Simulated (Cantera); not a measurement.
An isothermal, constant-pressure homogeneous reactor starts with C₂H₄ : O₂ : N₂ = 0.015 : 0.007 : 1 (molar parts), equivalence ratio 6.4, at 1475 K and 1.10 bar. Integrator tolerance rtol = 1e-08.

Computed with Cantera and GRI-Mech 3.0 (53 species, 325 reactions). GRI-Mech 3.0 was tuned for natural gas; its chemistry of ethylene as a main component is partial and can be far from experiment. GRI-Mech 3.0 stops at C3 and has no aromatics, soot or wall deposition, so with more carbon than oxygen in the feed, carbon stays in small species such as C2H2 where larger ones or solid carbon would form.

```csv
quantity,before,after
x(C₂H₄) at 1.00 s,5.14e-5 (gas-phase equilibrium 6.90e-6),2.63e-6 (gas-phase equilibrium <1e-12)
x(O₂) at 1.00 s,2.94e-9 (gas-phase equilibrium <1e-12),2.57e-9 (gas-phase equilibrium <1e-12)
x(HCN) at 1.00 s,3.83e-6 (gas-phase equilibrium 0.0136),1.31e-5 (gas-phase equilibrium 9.81e-9)
x(CO) at 1.00 s,0.00853 (gas-phase equilibrium 0.0134),0.0211 (gas-phase equilibrium 0.0217)
x(N₂O) at 1.00 s,<1e-12 (gas-phase equilibrium <1e-12),1.70e-10 (gas-phase equilibrium <1e-12)
x(CH₄) at 1.00 s,0.00117 (gas-phase equilibrium 0.000106),0.000296 (gas-phase equilibrium 5.21e-11)
x(H) at 1.00 s,1.48e-6 (gas-phase equilibrium 1.80e-6),1.48e-6 (gas-phase equilibrium 1.58e-6)
```

Question: Which change was made?
A. N2 1 to 5.5 parts
B. O2 0.007 to 0.025 parts
C. temperature 1475 to 1348 K
D. C2H4 0.015 to 0.065 parts

Answer: B, O2 0.007 to 0.025 parts
